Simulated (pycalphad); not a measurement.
Cu-Fe solution, phase liquid, at 1627 °C; mixing quantities and activities refer to the pure elements in the same phase at that temperature, stable or not.

All values are pycalphad results on the COST 507 light-alloy database (1999) (1 atm), not direct measurements. The data set is of 1999 and partly superseded.

The enthalpy of mixing at x = 0.5 is 9.02 kJ/mol.

Take a regular solution with Ω = 4 ΔH(0.5). How do its activities of Fe, and those of an ideal solution, compare with the assessed ones?

Ω = 36.1 kJ/mol, a = x exp[Ω(1 − x)²/RT].

```csv
x(Fe),ideal,regular,assessed,assessed / regular
0.02,0.02,0.179,0.167,0.93
0.05,0.05,0.393,0.350,0.89
0.1,0.1,0.636,0.541,0.85
0.2,0.2,0.863,0.711,0.82
0.3,0.3,0.919,0.772,0.84
0.4,0.4,0.910,0.802,0.88
0.5,0.5,0.885,0.822,0.93
0.6,0.6,0.865,0.839,0.97
0.7,0.7,0.860,0.858,1.00
0.8,0.8,0.877,0.883,1.0
0.9,0.9,0.921,0.925,1.0
0.95,0.95,0.955,0.957,1.0
0.98,0.98,0.981,0.981,1.0
```
The regular model is symmetric and has no excess entropy; the assessment has an excess entropy of 0.6 J/(mol K) at x = 0.5, and ΔH = 6.40 at x = 0.2 against 6.34 kJ/mol at 0.8.
